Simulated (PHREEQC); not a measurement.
Buffer (model solution)

Dissolve 0.0038 mol KH2PO4, 0.038 mol Na2CO3 and 0.0024 mol NaCl per kg of water at 25 °C and 50 atm. Closed to the air; pH follows from the charge balance.

Equilibrium calculation in PHREEQC: ion-association model, phreeqc.dat.

Each row changes one thing in this solution. Precipitation was switched off in this run.

| case | pH | ionic strength (mol/kgw) | Na+ (mol/kgw) | CO3-2 (mol/kgw) | NaCO3- (mol/kgw) | HCO3- (mol/kgw) | SI of Halite (NaCl) | SI of Sylvite (KCl) |
|---|---|---|---|---|---|---|---|---|
| as made | 10.68 | 0.0977 | 0.0673 | 0.0224 | 0.0109 | 0.00465 | -5.59 | -6.18 |
| temperature from 25 to 10 °C | 10.94 | 0.107 | 0.0718 | 0.0272 | 0.00629 | 0.00442 | -5.55 | -6.10 |
| NaCl from 0.0024 to 0.00264 mol/kgw | 10.68 | 0.0979 | 0.0675 | 0.0223 | 0.0109 | 0.00464 | -5.55 | -6.14 |
| diluted 5-fold with water | 10.70 | 0.0217 | 0.0148 | 0.00534 | 0.000845 | 0.00141 | -6.85 | -7.47 |
| diluted 100-fold with water | [?] | [?] | 0.000782 | 0.000173 | 2.16e-6 | 0.000205 | -9.34 | -9.98 |
| diluted 2-fold with water | 10.72 | 0.0518 | 0.0353 | 0.0125 | 0.00381 | 0.00268 | -6.13 | -6.73 |

Question: What belongs in the gaps?

Answer: 
- diluted 100-fold with water, pH: 10.18
- diluted 100-fold with water, ionic strength (mol/kgw): 0.00103

Under pressure, the constants of complexes without a molar volume in the database are unreliable. Constants without temperature data keep their 25 °C values here.
